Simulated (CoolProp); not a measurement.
The fluid at 298.15 K and 6.04 MPa flows at 2.5 m/s in a round tube of 100 mm bore and 1.5 µm roughness, fully developed (64/Re and Nu = 3.66 if laminar; Colebrook and Gnielinski if turbulent). The same conditions are run with several fluids, on thermodynamics alone (safety and materials aside).

The numbers come from the reference Helmholtz-energy equation of state of each fluid (n-butane: Bücker 2006; R407C: Lemmon 2003; R1234ze(E): Thol 2016; R22: Kamei 1995; p-xylene: Zhou 2012) in CoolProp. Blends and air are pseudo-pure fits.

Task: Rank n-butane, R407C, R1234ze(E), R22, p-xylene by Reynolds number, highest first.

Result: R22 (2180000), R407C (1750000), R1234ze(E) (1420000), n-butane (851000), p-xylene (338000)

| fluid | Darcy friction factor | pressure drop (Pa/m) | heat-transfer coefficient (W/(m² K)) | mass flow (kg/h) |
|---|---|---|---|---|
| n-butane | 0.0123 | 223 | 3140 | 41200 |
| R407C | 0.0111 | 405 | 4050 | 82700 |
| R1234ze(E) | 0.0114 | 423 | 3450 | 84100 |
| R22 | 0.0108 | 410 | 3940 | 86100 |
| p-xylene | 0.0143 | 385 | 2440 | 60900 |

Transport values come from each fluid's own correlations; those of R1234ze(E), R22 are estimates that may be off by 10 % or more.
